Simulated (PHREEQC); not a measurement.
Part of a PHREEQC output (ion-association model, phreeqc.dat) (species under 1e-09 mol/kgw left out):

```
Initial solution 1.

-----------------------------Solution composition------------------------------

	Elements           Molality       Moles

	Cl                2.510e-03   2.510e-03
	Fe(2)             1.200e-03   1.200e-03
	Mg                1.700e-03   1.700e-03
	Na                1.100e-04   1.100e-04
	S(6)              1.700e-03   1.700e-03

----------------------------Description of solution----------------------------

                                       pH  =   6.321      Charge balance
                                       pe  =   4.000
    Specific Conductance (µS/cm,  25°C)  = 612
                        Density (g/cm³)  =   0.99739
                               Volume (L)  =   1.00298
                        Activity of water  =   1.000
                 Ionic strength (mol/kgw)  =   9.146e-03
                       Mass of water (kg)  =   1.000e+00
                 Total alkalinity (eq/kg)  =   2.183e-16
                       Temperature (°C)  =  25.00
                  Electrical balance (eq)  =   1.611e-14
 Percent error, 100*(Cat-|An|)/(Cat+|An|)  =   0.00
                               Iterations  =   4
                                  Total H  = 1.110124e+02
                                  Total O  = 5.551302e+01

----------------------------Distribution of species----------------------------

                                               Log       Log       Log    mole V
   Species          Molality    Activity  Molality  Activity     Gamma  cm³/mol

   H+              5.217e-07   4.780e-07    -6.283    -6.321    -0.038      0.00
   OH-             2.343e-08   2.117e-08    -7.630    -7.674    -0.044     -4.04
   H2O             5.551e+01   9.999e-01     1.744    -0.000     0.000     18.07
Cl            2.510e-03
   Cl-             2.507e-03   2.268e-03    -2.601    -2.644    -0.044     18.13
   FeCl+           2.550e-06   2.309e-06    -5.594    -5.637    -0.043     (0)
Fe(2)         1.200e-03
   Fe+2            1.076e-03   7.375e-04    -2.968    -3.132    -0.164    -21.94
   FeSO4           1.206e-04   1.209e-04    -3.919    -3.918     0.001     18.97
   FeCl+           2.550e-06   2.309e-06    -5.594    -5.637    -0.043     (0)
   FeOH+           5.376e-07   4.878e-07    -6.270    -6.312    -0.042     (0)
Mg            1.700e-03
   Mg+2            1.481e-03   1.014e-03    -2.829    -2.994    -0.165    -21.63
   MgSO4           2.187e-04   2.191e-04    -3.660    -3.659     0.001      5.84
   MgOH+           8.455e-09   7.703e-09    -8.073    -8.113    -0.041     (0)
Na            1.100e-04
   Na+             1.095e-04   9.929e-05    -3.961    -4.003    -0.042     -1.39
   NaSO4-          5.049e-07   4.587e-07    -6.297    -6.338    -0.042     14.29
S(6)          1.700e-03
   SO4-2           1.360e-03   9.217e-04    -2.866    -3.035    -0.169     14.75
   MgSO4           2.187e-04   2.191e-04    -3.660    -3.659     0.001      5.84
   FeSO4           1.206e-04   1.209e-04    -3.919    -3.918     0.001     18.97
   NaSO4-          5.049e-07   4.587e-07    -6.297    -6.338    -0.042     14.29
   HSO4-           4.731e-08   4.284e-08    -7.325    -7.368    -0.043     40.34

------------------------------Saturation indices-------------------------------

  Phase               SI** log IAP   log K(298 K,   1 atm)

  H2(g)           -20.69    -23.79   -3.10  H2
  H2O(g)           -1.50     -0.00    1.50  H2O
  Halite           -8.22     -6.65    1.57  NaCl
  Melanterite      -3.96     -6.17   -2.21  FeSO4:7H2O
  O2(g)           -41.91    -44.80   -2.89  O2

**For a gas, SI = log10(fugacity). Fugacity = pressure * phi / 1 atm.
  For ideal gases, phi = 1.
```

Question: What share of the S does its main species hold, and what mean charge does dissolved S carry?

Answer: SO4-2 holds 80 % of the S; over all its species the charge per S is -1.60.

Precipitation was switched off in this run. Species that the database lacks are ignored. Rows of some solids may be left out of the saturation table. The pe isn't typed and stays at its default of 4, so the indices of metals, sulfur and redox gases mean little.
